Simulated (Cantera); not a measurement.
Cantera run:

```python
import numpy as np
import cantera as ct

gas_names = [...]  # 109 gases of nasa_gas.yaml made of C, Cl, H, Si
cond_names = """
    C(gr) C6H6(L) C7H8(L) C8H18(L),n-octa Si(cr) Si(L) SiC(b)
""".split()


# ... load() reads the species with a 1 bar reference pressure and builds the phases ...
atoms = {
    'SiHCl3': {'Si': 1, 'H': 1, 'CL': 3},
    'C3H8': {'C': 3, 'H': 8},
    'H2': {'H': 2},
}
top_T = {'C(gr)': 4500, 'SiC(b)': 3050}  # K; cautious upper limits of use, not melting points


# ... equilibrate(T, P, feed) seeds the gas with the atoms and calls Mixture.equilibrate('TP', solver="gibbs", rtol=1e-10, max_steps=50000) ...
results = []
P = 74000  # Pa
for T in [1875, 1925, 1975, 2025, 2075, 2125, 2175, 2225, 2275, 2325, 2375, 2425, 2475]:
    for m in [13, 22, 36, 60, 98, 160, 270, 440, 730]:
        feed = {'SiHCl3': 1, 'C3H8': 0.2, 'H2': m}  # mol
        mix = equilibrate(T, P, feed)
        results.append((T, P, feed, dict(zip(mix.species_names, mix.species_moles))))

for T, P, feed, n in results:
    print(f"{T:7g} {feed['H2']:10.4g}  " + (" + ".join(c for c in cond_names if n.get(c, 0) > 1e-12) or "gas only"))
```

Result:

```
   1875         13  SiC(b)
   1875         22  SiC(b)
   1875         36  Si(L) + SiC(b)
   1875         60  Si(L) + SiC(b)
   1875         98  Si(L) + SiC(b)
   1875        160  Si(L) + SiC(b)
   1875        270  Si(L) + SiC(b)
   1875        440  Si(L) + SiC(b)
   1875        730  Si(L) + SiC(b)
   1925         13  SiC(b)
   1925         22  SiC(b)
   1925         36  Si(L) + SiC(b)
   1925         60  Si(L) + SiC(b)
   1925         98  Si(L) + SiC(b)
   1925        160  Si(L) + SiC(b)
   1925        270  Si(L) + SiC(b)
   1925        440  Si(L) + SiC(b)
   1925        730  Si(L) + SiC(b)
   1975         13  SiC(b)
   1975         22  SiC(b)
   1975         36  Si(L) + SiC(b)
   1975         60  Si(L) + SiC(b)
   1975         98  Si(L) + SiC(b)
   1975        160  Si(L) + SiC(b)
   1975        270  Si(L) + SiC(b)
   1975        440  Si(L) + SiC(b)
   1975        730  Si(L) + SiC(b)
   2025         13  SiC(b)
   2025         22  SiC(b)
   2025         36  Si(L) + SiC(b)
   2025         60  Si(L) + SiC(b)
   2025         98  Si(L) + SiC(b)
   2025        160  Si(L) + SiC(b)
   2025        270  Si(L) + SiC(b)
   2025        440  Si(L) + SiC(b)
   2025        730  Si(L) + SiC(b)
   2075         13  SiC(b)
   2075         22  SiC(b)
   2075         36  Si(L) + SiC(b)
   2075         60  Si(L) + SiC(b)
   2075         98  Si(L) + SiC(b)
   2075        160  Si(L) + SiC(b)
   2075        270  Si(L) + SiC(b)
   2075        440  Si(L) + SiC(b)
   2075        730  Si(L) + SiC(b)
   2125         13  SiC(b)
   2125         22  SiC(b)
   2125         36  Si(L) + SiC(b)
   2125         60  Si(L) + SiC(b)
   2125         98  Si(L) + SiC(b)
   2125        160  Si(L) + SiC(b)
   2125        270  Si(L) + SiC(b)
   2125        440  Si(L) + SiC(b)
   2125        730  SiC(b)
   2175         13  SiC(b)
   2175         22  SiC(b)
   2175         36  Si(L) + SiC(b)
   2175         60  Si(L) + SiC(b)
   2175         98  Si(L) + SiC(b)
   2175        160  Si(L) + SiC(b)
   2175        270  Si(L) + SiC(b)
   2175        440  Si(L) + SiC(b)
   2175        730  SiC(b)
   2225         13  SiC(b)
   2225         22  SiC(b)
   2225         36  Si(L) + SiC(b)
   2225         60  Si(L) + SiC(b)
   2225         98  Si(L) + SiC(b)
   2225        160  Si(L) + SiC(b)
   2225        270  Si(L) + SiC(b)
   2225        440  SiC(b)
   2225        730  SiC(b)
   2275         13  SiC(b)
   2275         22  SiC(b)
   2275         36  Si(L) + SiC(b)
   2275         60  Si(L) + SiC(b)
   2275         98  Si(L) + SiC(b)
   2275        160  Si(L) + SiC(b)
   2275        270  SiC(b)
   2275        440  SiC(b)
   2275        730  SiC(b)
   2325         13  SiC(b)
   2325         22  SiC(b)
   2325         36  Si(L) + SiC(b)
   2325         60  Si(L) + SiC(b)
   2325         98  SiC(b)
   2325        160  SiC(b)
   2325        270  SiC(b)
   2325        440  SiC(b)
   2325        730  gas only
   2375         13  SiC(b)
   2375         22  SiC(b)
   2375         36  SiC(b)
   2375         60  SiC(b)
   2375         98  SiC(b)
   2375        160  SiC(b)
   2375        270  SiC(b)
   2375        440  gas only
   2375        730  gas only
   2425         13  SiC(b)
   2425         22  SiC(b)
   2425         36  SiC(b)
   2425         60  SiC(b)
   2425         98  SiC(b)
   2425        160  SiC(b)
   2425        270  gas only
   2425        440  gas only
   2425        730  gas only
   2475         13  SiC(b)
   2475         22  SiC(b)
   2475         36  SiC(b)
   2475         60  SiC(b)
   2475         98  SiC(b)
   2475        160  SiC(b)
   2475        270  gas only
   2475        440  gas only
   2475        730  gas only
```

Method: chemical equilibrium by Gibbs-energy minimisation in Cantera with the NASA 1993 tables (ideal gas, pure condensed phases). Mutual solubility and eutectic melting of coexisting phases are not modelled. The tables' values for SiCl3 are old estimates.
